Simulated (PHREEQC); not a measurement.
Predominance of As at 25 °C: total As 4e-06 mol/kgw, Br 0.0098, in an inert sodium salt; pH is set by adding NaOH or an inert acid, and the ionic strength runs from 0.030 to 0.17 mol/kgw over the map. No CO2 enters from the air. The second axis is pe, inside the stability field of water, with full redox equilibrium. Solids allowed: Arsenolite, As_native. Others were left out.  Each point names the form that holds most of the As.

Equilibrium calculation in PHREEQC: ion-association model, wateq4f.dat.

**Question.** Which form predominates at each of these points? (1) pH 5, pe -1 (Eh -0.06 V); (2) pH 1, pe 17 (Eh 1.01 V); (3) pH 10, pe 2 (Eh 0.12 V); (4) pH 13, pe -8.5 (Eh -0.50 V); (5) pH 5, pe 6.5 (Eh 0.38 V); (6) pH 13, pe 5 (Eh 0.30 V).

**Answer.** (1) H3AsO3 (aq); (2) H3AsO4 (aq); (3) HAsO4-2; (4) AsO4-3; (5) H2AsO4-; (6) AsO4-3.

Phases and species missing from the database can't appear, and slow reactions may keep a real system off this map.  Bromine and chlorine redox is not in the database.
